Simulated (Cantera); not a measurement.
**Premixed flame**

A freely propagating, adiabatic, planar premixed flame of C₂H₆ : O₂ : N₂ = 1 : 5 : 22.5 (molar parts), unburnt at 450 K and 0.250 bar; mixture-averaged transport, grid criteria slope 0.08 and curve 0.16, no radiation.

Computed with Cantera and GRI-Mech 3.0 (53 species, 325 reactions). Burning velocities carry a grid error of a few per cent, more on coarse grids.

```csv
z (mm),T (K),u (m/s),x C₂H₆,x O₂,x CH₄,x CO₂,x C₂H₂,x CH₂
-5.10,450,0.521,0.0351,0.175,4.49e-7,5.32e-7,<1e-8,<1e-8
-3.40,453,0.525,0.0350,0.175,5.51e-6,1.19e-5,1.21e-7,<1e-8
-2.55,463,0.536,0.0349,0.174,1.96e-5,5.63e-5,5.50e-7,<1e-8
-1.70,517,0.601,0.0340,0.170,9.81e-5,0.000463,4.16e-6,<1e-8
-0.850,811,0.957,0.0250,0.145,0.000520,0.00459,3.72e-5,2.53e-8
-0.425,1123,1.34,0.0121,0.116,0.000901,0.0115,8.97e-5,1.86e-6
0,1426,1.72,0.00112,0.0846,0.000607,0.0229,0.000128,1.66e-5
0.425,1531,1.84,5.07e-6,0.0677,7.70e-5,0.0351,1.43e-5,1.94e-6
0.850,1564,1.88,<1e-8,0.0616,4.55e-6,0.0441,2.75e-7,6.61e-8
1.70,1608,1.92,<1e-8,0.0571,2.40e-8,0.0539,<1e-8,<1e-8
3.40,1665,1.98,<1e-8,0.0544,<1e-8,0.0601,<1e-8,<1e-8
6.80,1725,2.04,<1e-8,0.0529,<1e-8,0.0629,<1e-8,<1e-8
13.6,1775,2.10,<1e-8,0.0518,<1e-8,0.0653,<1e-8,<1e-8
```
x: mole fraction of selected species; z is measured from the peak of heat release.

* **laminar burning velocity**: 52.0 cm/s
* **thermal thickness**: 1.70 mm
* **peak x(CH₄)**: 0.000937
* **peak x(C₂H₂)**: 0.000136
* **peak x(CH₂)**: 1.67e-5
* **grid points**: 134
